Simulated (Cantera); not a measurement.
A freely propagating, adiabatic, planar premixed flame of 21.7 % CO, 1.02 % H2, 2.61 % CH4, 13.8 % O2, 60.8 % N2, unburnt at 675 K and 3080 Torr; mixture-averaged transport, grid criteria slope 0.08 and curve 0.16, no radiation.

Model: GRI-Mech 3.0 (53 species, 325 reactions), integrated in Cantera. Burning velocities carry a grid error of a few per cent, more on coarse grids.

Question: Predict: laminar burning velocity; thermal thickness; peak x(H2O2); peak x(C2H2); peak x(CH2CO).

Answer: 
| Item | Result |
|---|---|
| laminar burning velocity | 168 cm/s |
| thermal thickness | 0.107 mm |
| peak x(H2O2) | 5.25e-5 |
| peak x(C2H2) | 6.72e-7 |
| peak x(CH2CO) | 1.36e-5 |
